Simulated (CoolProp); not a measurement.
The fluid at 293.15 K and 4.34 MPa flows at 1.6 m/s in a round tube of 6 mm bore and 0.25 µm roughness, fully developed (64/Re and Nu = 3.66 if laminar; Colebrook and Gnielinski if turbulent). The same conditions are run with several fluids, on thermodynamics alone (safety and materials aside).

Computed with CoolProp (reference Helmholtz-energy equation of state of each fluid (n-butane: Bücker 2006; R236FA: Pan 2012; R143a: Lemmon and Jacobsen 2000; R1234ze(E): Thol 2016; R142b: Lemmon 2006)).

```csv
fluid,Reynolds number,Darcy friction factor,pressure drop (Pa/m),heat-transfer coefficient (W/(m² K)),mass flow (kg/h)
n-butane,32000,0.0232,2900,3170,95.3
R236FA,40900,0.0220,…,3120,227
R143a,…,…,4020,3730,159
R1234ze(E),…,…,5300,3460,195
R142b,42600,0.0218,5290,3160,185
```

### Question
What belongs in the gaps?

### Answer

- R236FA, pressure drop (Pa/m): 6550
- R143a, Reynolds number: 75100
- R143a, Darcy friction factor: 0.0193
- R1234ze(E), Reynolds number: 53400
- R1234ze(E), Darcy friction factor: 0.0207

Transport values come from each fluid's own correlations; those of R236FA, R143a, R1234ze(E), R142b are estimates that may be off by 10 % or more.
